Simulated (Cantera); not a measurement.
## Gas-phase reforming

A perfectly stirred reactor is fed with 58.5 % CH4, 40.9 % CO2, 0.567 % N2, at 7500 Torr; it is held at 2100 K, and followed from long to short residence time.

Detailed kinetics in Cantera: GRI-Mech 3.0 (53 species, 325 reactions).

```tsv
τ (s)	x CH4	x CO2	x HO2	x C2H2	x C2H6
5.6	0.00682	4.37e-5	<1e-12	0.0401	1.54e-6
1.4	0.00700	0.000161	<1e-12	0.0405	1.60e-6
0.36	0.00762	0.000589	<1e-12	0.0418	1.83e-6
0.091	0.00956	0.00202	<1e-12	0.0461	2.65e-6
0.023	0.0143	0.00582	<1e-12	0.0570	5.52e-6
0.0058	0.0235	0.0142	3.05e-12	0.0774	1.52e-5
0.0015	0.0397	0.0312	1.11e-11	0.104	4.70e-5
```
x: mole fraction; the columns are a selection and need not sum to one.
